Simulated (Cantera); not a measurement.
Standard-state values (1 bar) from the NASA 1993 polynomials, evaluated with Cantera. Values are per mole of reaction as written; species without (g) are pure solids or liquids, kept so even where they would boil at 1 bar. TiO: taken at fixed stoichiometry.

**Question.** Between 400 and 750 K, where is each reaction favourable under standard conditions?
- 2 Ti4O7 + 3 H2(g) = 6 OH(g) + 8 TiO
- 2 Ti2O3 = TiO(g) + Ti3O5

**Answer.** 
- 2 Ti4O7 + 3 H2(g) = 6 OH(g) + 8 TiO: ΔG° is 2468 kJ at 400 K and 2268 kJ at 750 K; it stays positive (K < 1). ΔH° is 2687 kJ and ΔS° 559 J/K at 750 K.
- 2 Ti2O3 = TiO(g) + Ti3O5: ΔG° is 554 kJ at 400 K and 479 kJ at 750 K; it stays positive (K < 1). ΔH° is 631 kJ and ΔS° 203 J/K at 750 K.
